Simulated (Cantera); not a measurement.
## Formation from one mole of Cl₂

Standard-state values (1 bar) from the NASA 1993 polynomials, evaluated with Cantera. Values are per mole of reaction as written; species without (g) are pure solids or liquids, kept so even where they would boil at 1 bar.

0.6667 Fe + Cl₂(g) ⇌ 0.3333 Fe₂Cl₆(g)

```csv
T (K),ΔH° (kJ),ΔS° (J/K),ΔG° (kJ),log10 K
300,-218.1,-62.3,-199.4,34.72
425,-217.3,-60.1,-191.8,23.57
525,-216.9,-59.2,-185.8,18.49
625,-216.7,-58.8,-179.9,15.04
725,-216.6,-58.6,-174.1,12.54
825,-216.6,-58.7,-168.2,10.65
925,-217.0,-59.1,-162.3,9.17
```

2 Li + Cl₂(g) ⇌ 2 LiCl(g)

```
T (K)  ΔH° (kJ)  ΔS° (J/K)  ΔG° (kJ)  log10 K  condensed phases
-----  --------  ---------  --------  -------  ----------------
300      -391.5      144.4    -434.8    75.70             Li(s)
425      -393.9      137.7    -452.4    55.60             Li(s)
525      -402.3      119.3    -465.0    46.26             Li(l)
625      -404.7      115.2    -476.7    39.84             Li(l)
725      -406.9      112.0    -488.1    35.16             Li(l)
825      -409.0      109.2    -499.1    31.60             Li(l)
925      -411.1      106.8    -509.9    28.79             Li(l)
```

Fe + Cl₂(g) ⇌ FeCl₂(g)

```json
[
 {"T (K)": "300", "ΔH° (kJ)": "-141.0", "ΔS° (J/K)": "48.9", "ΔG° (kJ)": "-155.7", "log10 K": "27.10"},
 {"T (K)": "425", "ΔH° (kJ)": "-141.4", "ΔS° (J/K)": "47.9", "ΔG° (kJ)": "-161.7", "log10 K": "19.88"},
 {"T (K)": "525", "ΔH° (kJ)": "-141.9", "ΔS° (J/K)": "46.8", "ΔG° (kJ)": "-166.5", "log10 K": "16.56"},
 {"T (K)": "625", "ΔH° (kJ)": "-142.6", "ΔS° (J/K)": "45.6", "ΔG° (kJ)": "-171.1", "log10 K": "14.30"},
 {"T (K)": "725", "ΔH° (kJ)": "-143.5", "ΔS° (J/K)": "44.3", "ΔG° (kJ)": "-175.6", "log10 K": "12.65"},
 {"T (K)": "825", "ΔH° (kJ)": "-144.6", "ΔS° (J/K)": "42.8", "ΔG° (kJ)": "-179.9", "log10 K": "11.39"},
 {"T (K)": "925", "ΔH° (kJ)": "-146.3", "ΔS° (J/K)": "40.9", "ΔG° (kJ)": "-184.1", "log10 K": "10.40"}
]
```

Ti + Cl₂(g) ⇌ TiCl₂

```tsv
T (K)	ΔH° (kJ)	ΔS° (J/K)	ΔG° (kJ)	log10 K
300	-515.5	-166.4	-465.5	81.06
425	-514.1	-162.5	-445.0	54.69
525	-512.8	-159.9	-428.9	42.67
625	-511.5	-157.5	-413.0	34.52
725	-510.1	-155.5	-397.4	28.63
825	-508.6	-153.6	-381.9	24.18
925	-507.1	-151.8	-366.6	20.70
```
